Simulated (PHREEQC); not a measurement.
Solution (25 °C): 0.0049 mol NaHS, 0.13 mol NaHCO3 and 0.00054 mol FeCl2 per kg of water. Closed to the air; pH follows from the charge balance.

Model: ion-association model, phreeqc.dat, run in PHREEQC.

Give the saturation index SI = log(IAP/K) of FeS(ppt) (FeS), Mackinawite (FeS), Siderite (FeCO3), Halite (NaCl), before anything precipitates. Which could form?

FeS(ppt) +2.16; Mackinawite +2.89; Siderite +0.37; Halite -5.67. Supersaturated: FeS(ppt), Mackinawite, Siderite. (pH 8.00.)

A positive SI says that a solid can form, not how fast.
